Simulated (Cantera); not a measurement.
Charge: 1 mol Ti(NMe₂)₄, 0.17 mol CH₄, held at 1575 K and 330 Pa.

These are equilibrium values from Cantera (NASA tables, ideal gas, pure condensed phases), not measurements of a reactor. Candidate condensed phases: C, C₆H₆, C₇H₈, C₈H₁₈, Ti, TiC, TiN; 93 gas species. The feed counts by its element totals alone. TiC: taken at fixed stoichiometry. The numbers say what is thermodynamically allowed, not how fast it happens.

Base state: H₂ 0.860, N₂ 0.139, H 0.000671, HCN 0.000605, C₂H₂ (acetylene) 1.81e-5, HNC 1.29e-5 (mole fractions); condensed: C(graphite) + TiC(s).

What changes in the equilibrium state with this change: Ti(NMe₂)₄ replaced by Ti?


```json
[
 {"species": "H₂", "before": "0.860", "after": "0.999"},
 {"species": "H", "before": "0.000671", "after": "0.000723"},
 {"species": "N₂", "before": "0.139", "after": "0"},
 {"species": "HCN", "before": "0.000605", "after": "0"},
 {"species": "C₂H₂ (acetylene)", "before": "1.81e-5", "after": "<1e-9"},
 {"species": "HNC", "before": "1.29e-5", "after": "0"},
 {"species": "C(graphite), mol", "before": "7.16", "after": "0"},
 {"species": "TiC(s), mol", "before": "1.00", "after": "0.170"},
 {"species": "Ti(β), mol", "before": "0", "after": "0.830"}
]
```
Mutual solubility and eutectic melting of coexisting phases are not modelled. Condensed phases not in the tables: N, O or C dissolved in the metal.

What changes in the equilibrium state with this change: pressure from 330 Pa to 133 Pa?


```tsv
species	before	after
H₂	0.860	0.859
N₂	0.139	0.139
H	0.000671	0.00105
C₂H₂ (acetylene)	1.81e-5	1.81e-5
HCN	0.000605	0.000605
C(graphite), mol	7.16	7.16
TiC(s), mol	1.00	1.00
```
